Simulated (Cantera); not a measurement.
Feed: 1 mol SiC, 0.02 mol N₂O, 30 mol N₂.

These are equilibrium values from Cantera (NASA tables, ideal gas, pure condensed phases), not measurements of a reactor. Candidate condensed phases: C, Si, SiC, SiO₂, Si₂N₂O, Si₃N₄; 34 gas species. Mutual solubility and eutectic melting of coexisting phases are not modelled. The numbers say what is thermodynamically allowed, not how fast it happens.

Stable condensed phases, one row left out:

```
T in °C \ P in Pa
            0.10    0.60     3.6      22     130     770    4600   28000  170000 1000000
   1750        A       A       A       B       B       C       C       C       D       D
   1650        A       A       B       B       C       C       C       D       D       E
   1550        A       B       B       C       C       C       C       D       D       E
   1450        B       B       C       C       C       C       D       D       E       F
   1350        B       C       C       C       C       D       D       D       F       F
   1150        C       C       C       G       G       G       F       F       F       F
   1050        C       C       G       G       G       F       F       F       F       F
    950        G       G       G       H       F       F       F       F       F       F
    850        G       G       H       F       F       F       F       F       F       F
    750        H       F       F       F       F       F       F       F       F       F
```

A: C; B: C + SiC; C: SiC; D: SiC + Si₃N₄; E: C + Si₃N₄; F: C + Si₂N₂O + Si₃N₄; G: SiC + Si₂N₂O; H: C + SiC + Si₂N₂O.

Task: Give the row for 1250 °C.

Result: 0.10: SiC; 0.60: SiC; 3.6: SiC; 22: SiC; 130: SiC + Si₃N₄; 770: SiC + Si₂N₂O + Si₃N₄; 4600: SiC + Si₂N₂O + Si₃N₄; 28000: C + Si₂N₂O + Si₃N₄; 170000: C + Si₂N₂O + Si₃N₄; 1000000: C + Si₂N₂O + Si₃N₄.
